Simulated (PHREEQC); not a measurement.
Predominance of As at 10 °C: total As 2e-05 mol/kgw, in an inert sodium salt; pH is set by adding NaOH or an inert acid, and the ionic strength runs from 0.10 to 0.23 mol/kgw over the map. No CO2 enters from the air. The second axis is pe, inside the stability field of water, with full redox equilibrium. Only these solids could form: Arsenolite, As_native.  Each point names the form that holds most of the As.

Model: ion-association model, wateq4f.dat, run in PHREEQC.

Question: At pe = -2.5, how does the predominant form change with pH (grid from 3 to 13, step 1)?

Answer: As_native (solid) at pH 3 to 5; H3AsO3 (aq) at pH 6 to 8; HAsO4-2 at pH 9 to 11; AsO4-3 at pH 12 to 13.

Phases and species missing from the database can't appear, and slow reactions may keep a real system off this map. Away from 25 °C the constants follow the database's enthalpies or fits; those with neither stay at their 25 °C values.
